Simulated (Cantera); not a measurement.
An isothermal, constant-pressure homogeneous reactor starts with C₂H₆ : O₂ : N₂ = 0.0038 : 0.0022 : 1 (molar parts), at 1100 K and 130000 Pa. Integrator tolerance rtol = 1e-08.

Computed with Cantera and GRI-Mech 3.0 (53 species, 325 reactions). GRI-Mech 3.0 stops at C3 and has no aromatics, soot or wall deposition, so with more carbon than oxygen in the feed, carbon stays in small species such as C2H2 where larger ones or solid carbon would form.

### Question
What does this change do: temperature 1100 to 950 K?

### Answer
```
quantity                                              before                                     after
------------------  ----------------------------------------  ----------------------------------------
x(C₂H₆) at 3.00 s    5.56e-6 (gas-phase equilibrium 1.04e-7)   0.00351 (gas-phase equilibrium 1.95e-7)
x(O₂) at 3.00 s       5.92e-6 (gas-phase equilibrium <1e-12)    0.00211 (gas-phase equilibrium <1e-12)
x(NO₂) at 3.00 s       <1e-12 (gas-phase equilibrium <1e-12)     <1e-12 (gas-phase equilibrium <1e-12)
x(HCN) at 3.00 s    9.91e-10 (gas-phase equilibrium 0.00165)   <1e-12 (gas-phase equilibrium 0.000143)
x(CO₂) at 3.00 s     5.19e-5 (gas-phase equilibrium 3.94e-9)   1.34e-8 (gas-phase equilibrium 7.72e-8)
x(N₂O) at 3.00 s      1.34e-9 (gas-phase equilibrium <1e-12)   2.80e-10 (gas-phase equilibrium <1e-12)
x(CH₂CO) at 3.00 s  3.65e-6 (gas-phase equilibrium 1.96e-10)  7.25e-7 (gas-phase equilibrium 4.74e-11)
```
Below about 1000 K GRI-Mech 3.0 lacks low-temperature oxidation paths.

### Question
What does this change do: pressure from 130000 Pa to 1100000 Pa?

### Answer
```csv
quantity,before,after
x(C₂H₆) at 3.00 s,5.56e-6 (gas-phase equilibrium 1.04e-7),3.88e-5 (gas-phase equilibrium 4.59e-7)
x(O₂) at 3.00 s,5.92e-6 (gas-phase equilibrium <1e-12),6.57e-10 (gas-phase equilibrium <1e-12)
x(NO₂) at 3.00 s,<1e-12 (gas-phase equilibrium <1e-12),<1e-12 (gas-phase equilibrium <1e-12)
x(HCN) at 3.00 s,9.91e-10 (gas-phase equilibrium 0.00165),7.19e-11 (gas-phase equilibrium 0.000533)
x(CO₂) at 3.00 s,5.19e-5 (gas-phase equilibrium 3.94e-9),6.24e-5 (gas-phase equilibrium 9.03e-8)
x(N₂O) at 3.00 s,1.34e-9 (gas-phase equilibrium <1e-12),3.33e-9 (gas-phase equilibrium <1e-12)
x(CH₂CO) at 3.00 s,3.65e-6 (gas-phase equilibrium 1.96e-10),3.64e-7 (gas-phase equilibrium 4.71e-10)
```

### Question
What does this change do: O2 0.0022 to 0.00073 parts?

### Answer
| quantity | before | after |
|---|---|---|
| x(C₂H₆) at 3.00 s | 5.56e-6 (gas-phase equilibrium 1.04e-7) | 7.81e-6 (gas-phase equilibrium 2.67e-7) |
| x(O₂) at 3.00 s | 5.92e-6 (gas-phase equilibrium <1e-12) | 1.76e-6 (gas-phase equilibrium <1e-12) |
| x(NO₂) at 3.00 s | <1e-12 (gas-phase equilibrium <1e-12) | <1e-12 (gas-phase equilibrium <1e-12) |
| x(HCN) at 3.00 s | 9.91e-10 (gas-phase equilibrium 0.00165) | 5.36e-10 (gas-phase equilibrium 0.00373) |
| x(CO₂) at 3.00 s | 5.19e-5 (gas-phase equilibrium 3.94e-9) | 7.13e-6 (gas-phase equilibrium 1.62e-10) |
| x(N₂O) at 3.00 s | 1.34e-9 (gas-phase equilibrium <1e-12) | 5.65e-10 (gas-phase equilibrium <1e-12) |
| x(CH₂CO) at 3.00 s | 3.65e-6 (gas-phase equilibrium 1.96e-10) | 2.40e-6 (gas-phase equilibrium 1.24e-10) |
